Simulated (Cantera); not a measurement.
Input: 1 mol CHF3, 0.49 mol CH4, equilibrated at 2123 K and 25.0 Pa.

These are equilibrium values from Cantera (NASA tables, ideal gas, pure condensed phases), not measurements of a reactor. Candidate condensed phases: C, C6H6, C7H8, C8H18; 95 gas species. The numbers say what is thermodynamically allowed, not how fast it happens.

Base state: HF 0.982, F 0.0153, H 0.00218, CF2 0.000145, CF 0.000125, H2 9.25e-5 (mole fractions); condensed: C(graphite).

Problem. What changes in the equilibrium state with this change: pressure from 25.0 Pa to 210 Pa?

Solution. 
| species | before | after |
|---|---|---|
| HF | 0.982 | 0.987 |
| F | 0.0153 | 0.0121 |
| CF2 | 0.000145 | 0.000764 |
| H | 0.00218 | 0.000330 |
| H2 | 9.25e-5 | 1.78e-5 |
| CF | 0.000125 | 9.91e-5 |
| C(graphite), mol | 1.49 | 1.49 |

Problem. What changes in the equilibrium state with this change: CH4 from 0.49 to 1.1 mol?

Solution. 
| species | before | after |
|---|---|---|
| HF | 0.982 | 0.676 |
| H2 | 9.25e-5 | 0.217 |
| H | 0.00218 | 0.106 |
| F | 0.0153 | 0.000217 |
| CF2 | 0.000145 | 2.93e-8 |
| C2H2 (acetylene) | 1.53e-7 | 0.000360 |
| CF | 0.000125 | 1.78e-6 |
| C(graphite), mol | 1.49 | 2.10 |

Problem. What changes in the equilibrium state with this change: CH4 from 0.49 to 0.26 mol?

Solution. 
```tsv
species	before	after
HF	0.982	0.708
F	0.0153	0.250
CF2	0.000145	0.0392
CF4	6.26e-9	0.000455
CF3	3.55e-8	0.000157
H2	9.25e-5	1.78e-7
H	0.00218	9.58e-5
C(graphite), mol	1.49	1.14
```
